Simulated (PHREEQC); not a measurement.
Spent oxide etchant: speciation

A solution holds 1.3 mmol/kgw HF, 0.46 mmol/kgw H2SiF6, 3.2 mmol/kgw H3BO3 and 0.34 mmol/kgw HCl, at 90 °C. Closed to the air; pH follows from the charge balance.

Model: ion-association model, wateq4f.dat, run in PHREEQC.

Task: Give the saturation index SI = log(IAP/K) of Quartz (SiO2), SiO2(a) (SiO2), Chalcedony (SiO2), before anything precipitates. Which could form?

Result: Quartz -0.14; SiO2(a) -1.06; Chalcedony -0.41. All of them are undersaturated. (pH 2.99.)

At this temperature some constants are extrapolated from 25 °C, and those without enthalpy data are left unchanged. SiF6-2 is the database's only silicon fluoride. Real BF4- forms and hydrolyses slowly; the run takes it at equilibrium.
